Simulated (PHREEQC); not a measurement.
Acid mine or pickling water: speciation

A made-up water analysis in mg/L, 25 °C, pH 2.35, pe 9.1:

```json
[
 {"constituent": "Na", "mg/L": "56.9"},
 {"constituent": "K", "mg/L": "94.1"},
 {"constituent": "Ca", "mg/L": "240"},
 {"constituent": "Mg", "mg/L": "10.8"},
 {"constituent": "Cl", "mg/L": "167"},
 {"constituent": "S(6) as SO4", "mg/L": "1040"},
 {"constituent": "Ba", "mg/L": "0.642"},
 {"constituent": "Zn", "mg/L": "0.204"}
]
```

Valence states are taken as typed.

The numbers come from PHREEQC with the ion-association model, phreeqc.dat.

Precipitation was switched off in this run.

**Question.** What ionic strength, charge-balance error does the model give?

**Answer.** ionic strength 0.0320 mol/kgw; charge-balance error -3.8 %.

**Question.** In which forms is Na present?

**Answer.** Na+ 98 %, NaSO4- 1.8 % of the Na.

The solution is supersaturated, for example in Barite, so a real one may precipitate; this is no full list. Complexes and solids missing from the database can't appear.
